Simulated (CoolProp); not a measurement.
R1234ze(E) at 293.15 K and 2.53 MPa flows at 0.19 m/s in a round tube of 4.6 mm bore and 45 µm roughness, fully developed (64/Re and Nu = 3.66 if laminar; Colebrook and Gnielinski if turbulent). Each further row changes one setting.

The numbers come from the reference Helmholtz-energy equation of state, Thol 2016 in CoolProp.

| case | Reynolds number | Darcy friction factor | pressure drop (Pa/m) | heat-transfer coefficient (W/(m² K)) | mass flow (kg/h) |
|---|---|---|---|---|---|
| as stated | 4990 | 0.0471 | … | 618 | 13.5 |
| velocity 0.38 m/s | 9990 | 0.0429 | … | … | 27.0 |
| diameter 9.2 mm | 9990 | 0.0375 | … | 590 | 54.1 |

### Question
Fill in the missing entries.

### Answer

- as stated, pressure drop (Pa/m): 220
- velocity 0.38 m/s, pressure drop (Pa/m): 801
- velocity 0.38 m/s, heat-transfer coefficient (W/(m² K)): 1300
- diameter 9.2 mm, pressure drop (Pa/m): 87.5

Viscosity comes from a separate model (Bell 2016), an estimate that may be off by 10 % or more. Thermal conductivity comes from a separate model (Perkins 2011).
